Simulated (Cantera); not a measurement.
Charge: 1 mol TiO2, 5.8 mol CH4, 13 mol N2, held at 1975 °C and 133 Pa.

These are equilibrium values from Cantera (NASA tables, ideal gas, pure condensed phases), not measurements of a reactor. Candidate condensed phases: C, C6H6, C7H8, C8H18, H2O, Ti, TiC, TiN, TiO, TiO2, Ti2O3, Ti3O5, Ti4O7; 139 gas species. TiC: taken at fixed stoichiometry. Equilibrium is a limit: real reactors are often held back by kinetics, nucleation or transport.

Base state: N2 0.452, H2 0.343, H 0.118, CO 0.0707, HCN 0.0138, HNC 0.00117, C2H2 (acetylene) 0.00114, CN 0.000185 (mole fractions); condensed: C(graphite) + TiC(s).

What changes in the equilibrium state with this change: pressure from 133 Pa to 13300 Pa?


```csv
species,before,after
N2,0.452,0.477
H2,0.343,0.417
CO,0.0707,0.0747
H,0.118,0.0130
HCN,0.0138,0.0157
Ti,4.07e-5,4.07e-7
CN,0.000185,1.90e-5
C2H,1.54e-5,1.70e-6
"C(graphite), mol",2.31,2.27
"TiC(s), mol",0.999,1.000
```

What changes in the equilibrium state with this change: CH4 from 5.8 to 0.42 mol?


| species | before | after |
|---|---|---|
| N2 | 0.452 | 0.884 |
| H | 0.118 | 0.0390 |
| H2 | 0.343 | 0.0375 |
| HCN | 0.0138 | 3.47e-9 |
| CO | 0.0707 | 0.0285 |
| TiO | 2.85e-9 | 0.00925 |
| HNC | 0.00117 | <1e-9 |
| TiO2 | <1e-9 | 0.00115 |
| C2H2 (acetylene) | 0.00114 | <1e-9 |
| CN | 0.000185 | <1e-9 |
| C(graphite), mol | 2.31 | 0 |
| TiC(s), mol | 0.999 | 0 |
| Ti3O5(l), mol | 0 | 0.282 |
